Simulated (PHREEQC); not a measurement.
PHREEQC input (ion-association model, wateq4f.dat):

```
SOLUTION 1
  temp 52
  units mmol/kgw
  pH 7 charge
  Cl 30.046
  Zn 15
  S(6) 21
  Na 42
END
```

Output:

```
Initial solution 1.

-----------------------------Solution composition------------------------------

	Elements           Molality       Moles

	Cl                3.005e-02   3.005e-02
	Na                4.200e-02   4.200e-02
	S(6)              2.100e-02   2.100e-02
	Zn                1.500e-02   1.500e-02

----------------------------Description of solution----------------------------

                                       pH  =   4.710      Charge balance
                                       pe  =   4.000
                        Activity of water  =   0.998
                 Ionic strength (mol/kgw)  =   8.158e-02
                       Mass of water (kg)  =   1.000e+00
                 Total alkalinity (eq/kg)  =  -4.600e-05
                       Temperature (°C)  =  52.00
                  Electrical balance (eq)  =  -9.105e-16
 Percent error, 100*(Cat-|An|)/(Cat+|An|)  =  -0.00
                               Iterations  =   7
                                  Total H  = 1.110125e+02
                                  Total O  = 5.559022e+01

----------------------------Distribution of species----------------------------

                                               Log       Log       Log    mole V
   Species          Molality    Activity  Molality  Activity     Gamma  cm³/mol

   H+              2.359e-05   1.951e-05    -4.627    -4.710    -0.083      0.00
   OH-             3.976e-09   3.051e-09    -8.401    -8.516    -0.115     (0)
   H2O             5.551e+01   9.983e-01     1.744    -0.001     0.000     18.25
Cl            3.005e-02
   Cl-             2.920e-02   2.247e-02    -1.535    -1.648    -0.114     (0)
   ZnCl+           8.144e-04   6.306e-04    -3.089    -3.200    -0.111     (0)
   ZnCl2           1.608e-05   1.639e-05    -4.794    -4.785     0.008     (0)
   ZnCl3-          6.190e-07   4.793e-07    -6.208    -6.319    -0.111     (0)
   ZnOHCl          1.308e-07   1.333e-07    -6.883    -6.875     0.008     (0)
   ZnCl4-2         1.710e-08   6.567e-09    -7.767    -8.183    -0.416     (0)
H(0)          4.132e-21
   H2              2.066e-21   2.105e-21   -20.685   -20.677     0.008     (0)
Na            4.200e-02
   Na+             4.076e-02   3.201e-02    -1.390    -1.495    -0.105     (0)
   NaSO4-          1.237e-03   9.796e-04    -2.908    -3.009    -0.101     (0)
O(0)          0.000e+00
   O2              0.000e+00   0.000e+00   -43.046   -43.038     0.008     (0)
S(6)          2.100e-02
   SO4-2           1.369e-02   5.218e-03    -1.864    -2.282    -0.419     (0)
   ZnSO4           5.084e-03   5.181e-03    -2.294    -2.286     0.008     (0)
   NaSO4-          1.237e-03   9.796e-04    -2.908    -3.009    -0.101     (0)
   Zn(SO4)2-2      4.826e-04   1.816e-04    -3.316    -3.741    -0.424     (0)
   HSO4-           2.418e-05   1.889e-05    -4.616    -4.724    -0.107     (0)
Zn            1.500e-02
   Zn+2            8.600e-03   3.500e-03    -2.065    -2.456    -0.390     (0)
   ZnSO4           5.084e-03   5.181e-03    -2.294    -2.286     0.008     (0)
   ZnCl+           8.144e-04   6.306e-04    -3.089    -3.200    -0.111     (0)
   Zn(SO4)2-2      4.826e-04   1.816e-04    -3.316    -3.741    -0.424     (0)
   ZnCl2           1.608e-05   1.639e-05    -4.794    -4.785     0.008     (0)
   ZnOH+           1.640e-06   1.285e-06    -5.785    -5.891    -0.106     (0)
   ZnCl3-          6.190e-07   4.793e-07    -6.208    -6.319    -0.111     (0)
   ZnOHCl          1.308e-07   1.333e-07    -6.883    -6.875     0.008     (0)
   ZnCl4-2         1.710e-08   6.567e-09    -7.767    -8.183    -0.416     (0)
   Zn(OH)2         1.133e-10   1.154e-10    -9.946    -9.938     0.008     (0)
   Zn(OH)3-        2.385e-17   1.868e-17   -16.623   -16.729    -0.106     (0)
   Zn(OH)4-2       4.026e-25   1.515e-25   -24.395   -24.820    -0.424     (0)

------------------------------Saturation indices-------------------------------

  Phase               SI** log IAP   log K(325 K,   1 atm)

  Bianchite        -2.97     -4.74   -1.77  ZnSO4:6H2O
  Goslarite        -2.98     -4.74   -1.76  ZnSO4:7H2O
  H2(g)           -17.42    -20.68   -3.26  H2
  H2O(g)           -0.87     -0.00    0.87  H2O
  Halite           -4.78     -3.14    1.64  NaCl
  Mirabilite       -5.32     -5.28    0.04  Na2SO4:10H2O
  O2(g)           -40.00    -43.04   -3.04  O2
  Thenardite       -5.06     -5.27   -0.21  Na2SO4
  Zincite(c)       -2.85      6.96    9.81  ZnO
  Zincosite        -6.58     -4.74    1.84  ZnSO4
  Zn(OH)2-a        -5.49      6.96   12.45  Zn(OH)2
  Zn(OH)2-b        -4.79      6.96   11.75  Zn(OH)2
  Zn(OH)2-c        -5.24      6.96   12.20  Zn(OH)2
  Zn(OH)2-e        -4.54      6.96   11.50  Zn(OH)2
  Zn(OH)2-g        -4.75      6.96   11.71  Zn(OH)2
  Zn2(OH)2SO4      -5.28      2.22    7.50  Zn2(OH)2SO4
  Zn2(OH)3Cl       -7.63      7.57   15.20  Zn2(OH)3Cl
  Zn3O(SO4)2      -17.76     -2.51   15.25  ZnO:2ZnSO4
  Zn4(OH)6SO4     -12.25     16.15   28.40  Zn4(OH)6SO4
  Zn5(OH)8Cl2     -16.40     22.10   38.50  Zn5(OH)8Cl2
  ZnCl2           -11.72     -5.75    5.97  ZnCl2
  ZnMetal         -33.97    -10.46   23.52  Zn
  ZnO(a)           -4.35      6.96   11.31  ZnO
  ZnSO4:H2O        -3.52     -4.74   -1.22  ZnSO4:H2O

**For a gas, SI = log10(fugacity). Fugacity = pressure * phi / 1 atm.
  For ideal gases, phi = 1.
```

Precipitation was switched off in this run. Away from 25 °C the constants follow the database's enthalpies or fits; those with neither stay at their 25 °C values. Rows of some solids may be left out of the saturation table. The pe isn't typed and stays at its default of 4, so the indices of metals, sulfur and redox gases mean little. Solids whose constants lack an enthalpy keep their 25 °C log K in the table.
